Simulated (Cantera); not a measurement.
Input (Python, Cantera):

```python
import numpy as np
import cantera as ct

gas = ct.Solution("gri30.yaml")
gas.TPX = 1250, 73000, {'C2H4': 0.023, 'O2': 0.002, 'N2': 1}
reactor = ct.IdealGasConstPressureReactor(gas, energy="off", clone=False)
net = ct.ReactorNet([reactor])
net.rtol, net.atol = 1e-08, 1e-18
show = ['C2H4', 'O2', 'HCN', 'N2O', 'H2O2']
times = np.geomspace(4e-05, 1, 15)

steps = ct.SolutionArray(gas, extra=["t"])
rows = []
print(f"{'t/s':>10s}{'T/K':>9s}{'P/Pa':>11s}" + "".join(f"{s:>11s}" for s in show))
for t in times:
    while net.time < t:
        t_next = net.step()
        steps.append(gas.state, t=t_next)
    rows.append([np.interp(t, steps.t, y) for y in (steps.T, steps.P, *steps(*show).X.T)])
    print(f"{t:10.3e}{rows[-1][0]:9.1f}{rows[-1][1]:11.4g}" + "".join(f"{x:11.3e}" for x in rows[-1][2:]))
rate = np.gradient(steps.T, steps.t)
print("integrator steps:", len(steps.t))
if steps.T.max() > steps.T[0] + 200:
    print(f"time of steepest temperature rise: {steps.t[rate.argmax()]:.4e} s")
gas.TPX = 1250, 73000, {'C2H4': 0.023, 'O2': 0.002, 'N2': 1}
gas.equilibrate("TP")
print(f"equilibrium (TP): T = {gas.T:.1f} K  " + "  ".join(f"{s} {gas[s].X[0]:.3e}" for s in show))
```

Result:

```
       t/s      T/K       P/Pa       C2H4         O2        HCN        N2O       H2O2
 4.000e-05   1250.0    7.3e+04  2.244e-02  1.951e-03  1.134e-20  3.803e-17  5.139e-21
 8.245e-05   1250.0    7.3e+04  2.244e-02  1.951e-03  6.177e-20  8.691e-17  1.228e-19
 1.700e-04   1250.0    7.3e+04  2.244e-02  1.951e-03  4.522e-19  2.672e-16  4.826e-18
 3.503e-04   1250.0    7.3e+04  2.244e-02  1.951e-03  7.986e-18  2.722e-15  1.099e-15
 7.221e-04   1250.0    7.3e+04  2.243e-02  1.949e-03  3.739e-15  5.021e-13  3.966e-11
 1.489e-03   1250.0    7.3e+04  2.069e-02  1.378e-03  2.639e-08  1.083e-10  6.237e-08
 3.068e-03   1250.0    7.3e+04  1.834e-02  6.895e-04  8.373e-08  2.243e-10  1.628e-08
 6.325e-03   1250.0    7.3e+04  1.655e-02  3.409e-04  1.079e-07  2.863e-10  4.053e-09
 1.304e-02   1250.0    7.3e+04  1.484e-02  1.613e-04  1.165e-07  3.189e-10  1.332e-09
 2.687e-02   1250.0    7.3e+04  1.304e-02  7.173e-05  1.193e-07  3.316e-10  5.215e-10
 5.539e-02   1250.0    7.3e+04  1.114e-02  3.001e-05  1.199e-07  3.272e-10  2.031e-10
 1.142e-01   1250.0    7.3e+04  9.201e-03  1.189e-05  1.200e-07  3.064e-10  6.997e-11
 2.354e-01   1250.0    7.3e+04  7.310e-03  4.385e-06  1.198e-07  2.680e-10  2.054e-11
 4.851e-01   1250.0    7.3e+04  5.471e-03  1.385e-06  1.196e-07  2.097e-10  5.025e-12
 1.000e+00   1250.0    7.3e+04  3.718e-03  3.097e-07  1.194e-07  1.323e-10  8.951e-13
integrator steps: 1535
equilibrium (TP): T = 1250.0 K  C2H4 4.000e-04  O2 2.692e-30  HCN 2.625e-02  N2O 7.063e-23  H2O2 3.973e-32
```

Detailed kinetics in Cantera: GRI-Mech 3.0 (53 species, 325 reactions). GRI-Mech 3.0 was tuned for natural gas; its chemistry of ethylene as a main component is partial and can be far from experiment. GRI-Mech 3.0 stops at C3 and has no aromatics, soot or wall deposition, so with more carbon than oxygen in the feed, carbon stays in small species such as C2H2 where larger ones or solid carbon would form.
